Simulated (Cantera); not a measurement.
**Reactions in the system Cr-N-O**

Source: NASA polynomial tables (part measured, part estimated), evaluated in Cantera. Values are per mole of reaction as written; species without (g) are pure solids or liquids, kept so even where they would boil at 1 bar.

7 N2(g) + 4 Cr2O3 ⇌ 8 CrN + 6 NO2(g)

```tsv
T (K)	ΔH° (kJ)	ΔS° (J/K)	ΔG° (kJ)	log10 K
300	3807.1	77.9	3783.7	-658.79
523	3800.9	61.6	3768.7	-376.39
598	3800.1	60.1	3764.2	-328.79
673	3799.5	59.2	3759.7	-291.80
748	3799.1	58.6	3755.3	-262.24
823	3798.9	58.4	3750.9	-238.06
898	3799.0	58.4	3746.5	-217.92
973	3799.2	58.7	3742.1	-200.89
```
